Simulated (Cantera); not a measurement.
# Dilute partial oxidation

An isothermal, constant-pressure homogeneous reactor starts with CH2O : O2 : N2 = 0.019 : 0.032 : 1 (molar parts), at 1500 K and 2.86 atm.

Model: GRI-Mech 3.0 (53 species, 325 reactions), integrated in Cantera. The temperature is held fixed by assumption; the heat of reaction is taken as removed at once.

```json
[
 {"t (s)": "5.00e-6", "x CH2O": "0.0180", "x O2": "0.0304", "x C2H6": "<1e-12", "x H2O2": "2.95e-6", "x OH": "3.17e-7"},
 {"t (s)": "2.07e-5", "x CH2O": "0.0168", "x O2": "0.0299", "x C2H6": "<1e-12", "x H2O2": "7.06e-5", "x OH": "8.10e-6"},
 {"t (s)": "8.54e-5", "x CH2O": "3.73e-6", "x O2": "0.0231", "x C2H6": "<1e-12", "x H2O2": "3.31e-7", "x OH": "0.000554"},
 {"t (s)": "0.000353", "x CH2O": "1.60e-11", "x O2": "0.0141", "x C2H6": "<1e-12", "x H2O2": "3.12e-7", "x OH": "0.000494"},
 {"t (s)": "0.00146", "x CH2O": "<1e-12", "x O2": "0.0126", "x C2H6": "<1e-12", "x H2O2": "7.57e-8", "x OH": "0.000171"},
 {"t (s)": "0.00602", "x CH2O": "<1e-12", "x O2": "0.0124", "x C2H6": "<1e-12", "x H2O2": "1.07e-8", "x OH": "5.34e-5"},
 {"t (s)": "0.0249", "x CH2O": "<1e-12", "x O2": "0.0124", "x C2H6": "<1e-12", "x H2O2": "1.57e-9", "x OH": "1.91e-5"},
 {"t (s)": "0.103", "x CH2O": "<1e-12", "x O2": "0.0124", "x C2H6": "<1e-12", "x H2O2": "7.20e-10", "x OH": "1.27e-5"},
 {"t (s)": "0.425", "x CH2O": "<1e-12", "x O2": "0.0124", "x C2H6": "<1e-12", "x H2O2": "7.11e-10", "x OH": "1.26e-5"},
 {"t (s)": "1.76", "x CH2O": "<1e-12", "x O2": "0.0124", "x C2H6": "<1e-12", "x H2O2": "7.11e-10", "x OH": "1.26e-5"},
 {"t (s)": "7.26", "x CH2O": "<1e-12", "x O2": "0.0124", "x C2H6": "<1e-12", "x H2O2": "7.11e-10", "x OH": "1.26e-5"},
 {"t (s)": "30.0", "x CH2O": "<1e-12", "x O2": "0.0124", "x C2H6": "<1e-12", "x H2O2": "7.11e-10", "x OH": "1.26e-5"}
]
```
x: mole fraction; the columns are a selection and need not sum to one.

Equilibrium at this temperature and pressure: CH2O <1e-12, O2 0.0122, C2H6 <1e-12, H2O2 7.07e-10, OH 1.26e-5 (gas phase only).
